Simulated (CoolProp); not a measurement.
A single-stage vapour-compression cycle with R1234ze(Z): evaporating at 288.15 K (dew point), condensing at 325.15 K (bubble point), superheat 10 K, subcooling 5 K, compressor efficiency 0.65, no pressure losses. Each further row changes one setting.

Model: reference Helmholtz-energy equation of state, Akasaka 2019, in CoolProp.

```
case                              cooling COP  pressure ratio  discharge temperature (K)  refrigerating effect (kJ/kg)  volumetric capacity (kJ/m³)
--------------------------------  -----------  --------------  -------------------------  ----------------------------  ---------------------------
as stated                                4.54            3.34                      349.0                           179                         1080
evaporating temperature 293.15 K         5.44            2.78                      346.6                           183                         1300
condensing temperature 320.15 K          5.37            2.89                      342.8                           186                         1120
subcooling 10 K                          4.71            3.34                      349.0                           186                         1120
superheat 20 K                           4.57            3.34                      359.3                           188                         1080
compressor efficiency 0.55               3.84            3.34                      356.2                           179                         1080
```
